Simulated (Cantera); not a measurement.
An isothermal, constant-pressure homogeneous reactor starts with C₂H₄ : O₂ : N₂ = 0.024 : 0.015 : 1 (molar parts), equivalence ratio 4.8, at 1400 K and 1130 Torr. Integrator tolerance rtol = 1e-08.

Model: GRI-Mech 3.0 (53 species, 325 reactions), integrated in Cantera. GRI-Mech 3.0 was tuned for natural gas; its chemistry of ethylene as a main component is partial and can be far from experiment. GRI-Mech 3.0 stops at C3 and has no aromatics, soot or wall deposition, so with more carbon than oxygen in the feed, carbon stays in small species such as C2H2 where larger ones or solid carbon would form.

### Question
What does this change do: C2H4 0.024 to 0.0024 parts?

### Answer
| quantity | before | after |
|---|---|---|
| x(C₂H₄) at 10.0 s | 0.000299 (gas-phase equilibrium 4.37e-5) | <1e-12 (gas-phase equilibrium <1e-12) |
| x(O₂) at 10.0 s | <1e-12 (gas-phase equilibrium <1e-12) | 0.00766 (gas-phase equilibrium 0.00759) |
| x(NO) at 10.0 s | 5.16e-10 (gas-phase equilibrium <1e-12) | 1.98e-6 (gas-phase equilibrium 0.000155) |
| x(HO₂) at 10.0 s | <1e-12 (gas-phase equilibrium <1e-12) | 1.81e-9 (gas-phase equilibrium 1.80e-9) |
| x(CH₂CO) at 10.0 s | 5.41e-7 (gas-phase equilibrium 5.33e-9) | <1e-12 (gas-phase equilibrium <1e-12) |
